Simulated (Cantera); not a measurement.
A freely propagating, adiabatic, planar premixed flame of 9.22 % C2H4, 19.7 % O2, 71.1 % N2, unburnt at 525 K and 0.520 bar; multicomponent+Soret transport, grid criteria slope 0.08 and curve 0.16, no radiation.

Cantera simulation using GRI-Mech 3.0 (53 species, 325 reactions); the numbers are that mechanism's predictions, not measurements. GRI-Mech 3.0 was tuned for natural gas; its chemistry of ethylene as a main component is partial and can be far from experiment. Burning velocities carry a grid error of a few per cent, more on coarse grids.

x: mole fraction of selected species; z is measured from the peak of heat release.

```
z (mm)  T (K)  u (m/s)    x C2H4     x O2      x NO    x C2H6     x CH3    x CH2O
------  -----  -------  --------  -------  --------  --------  --------  --------
-1.25     525     2.26    0.0921    0.197     <1e-8     <1e-8     <1e-8   1.35e-8
-0.830    525     2.26    0.0921    0.197     <1e-8   2.51e-8   3.71e-8   5.52e-7
-0.623    526     2.27    0.0919    0.197     <1e-8   1.99e-7   1.83e-7   3.73e-6
-0.415    538     2.33    0.0914    0.195   1.49e-8   4.34e-6   1.70e-6   5.66e-5
-0.208    773     3.40    0.0817    0.175   5.73e-7  0.000224  0.000207   0.00133
-0.104   1193     5.39    0.0564    0.133   2.65e-6  0.000376   0.00109   0.00243
0        1633     7.60    0.0231   0.0832   8.20e-6  0.000112   0.00193   0.00130
0.104    1944     9.22   0.00454   0.0455   2.00e-5   8.34e-6   0.00150  0.000427
0.208    2110     10.1  0.000438   0.0236   3.75e-5   2.71e-7  0.000619  0.000154
0.415    2195     10.5       [?]      [?]       [?]     <1e-8       [?]       [?]
0.830    2217     10.5     <1e-8  0.00378   9.06e-5     <1e-8   3.43e-8     <1e-8
1.66     2234     10.6     <1e-8      [?]       [?]     <1e-8     <1e-8     <1e-8
3.32     2259     10.7     <1e-8  0.00271  0.000109     <1e-8     <1e-8     <1e-8
```

Problem. Complete the blanks.

Solution. 
- 0.415, x C2H4: 1.10e-6
- 0.415, x O2: 0.00797
- 0.415, x NO: 6.89e-5
- 0.415, x CH3: 3.20e-5
- 0.415, x CH2O: 8.57e-6
- 1.66, x O2: 0.00313
- 1.66, x NO: 9.94e-5
